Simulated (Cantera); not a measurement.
Standard-state values (1 bar) from the NASA 1993 polynomials, evaluated with Cantera. Values are per mole of reaction as written; species without (g) are pure solids or liquids, kept so even where they would boil at 1 bar. TiC, TiO: taken at fixed stoichiometry.

C + TiO2 ⇌ 2 O(g) + TiC

```csv
T (K),ΔH° (kJ),ΔS° (J/K),ΔG° (kJ),log10 K
500,___,___,___,___
575,___,___,___,___
650,1261.5,296.3,1068.8,-85.89
725,1261.5,296.4,1046.6,-75.41
800,1261.5,296.4,1024.4,-66.88
875,1261.4,296.3,1002.2,-59.82
950,1261.2,296.0,980.0,-53.88
```

Q: Some entries are withheld; supply them.

A: 
- 500, ΔH° (kJ): 1260.9
- 500, ΔS° (J/K): 295.3
- 500, ΔG° (kJ): 1113.2
- 500, log10 K: -116.30
- 575, ΔH° (kJ): 1261.2
- 575, ΔS° (J/K): 296.0
- 575, ΔG° (kJ): 1091.1
- 575, log10 K: -99.11
